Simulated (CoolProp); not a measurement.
A single-stage vapour-compression cycle with the fluid: evaporating at 274.15 K (dew point), condensing at 326.15 K (bubble point), superheat 10 K, subcooling 5 K, compressor efficiency 0.9, no pressure losses. The same conditions are run with several fluids, on thermodynamics alone (safety and materials aside).

The numbers come from the reference Helmholtz-energy equation of state of each fluid (propylene: Lemmon 2013; trans-2-butene: Lemmon 2005; R141b: Lemmon 2006; R1224YDZ: Akasaka 2023; isopentane: Lemmon 2006; chlorine: Thol 2021) in CoolProp.

Q: Rank propylene, trans-2-butene, R141b, R1224YDZ, isopentane, chlorine by cooling COP, highest first.

A: R141b (4.14), trans-2-butene (4.01), isopentane (3.98), R1224YDZ (3.93), chlorine (3.86), propylene (3.60)

```csv
fluid,pressure ratio,discharge temperature (K),refrigerating effect (kJ/kg),volumetric capacity (kJ/m³)
propylene,3.64,349.7,267,3220
trans-2-butene,5.12,340.3,311,780
R141b,6.82,347.1,190,281
R1224YDZ,6.28,333.4,129,482
isopentane,6.22,329.0,272,305
chlorine,4.07,412.3,224,2710
```
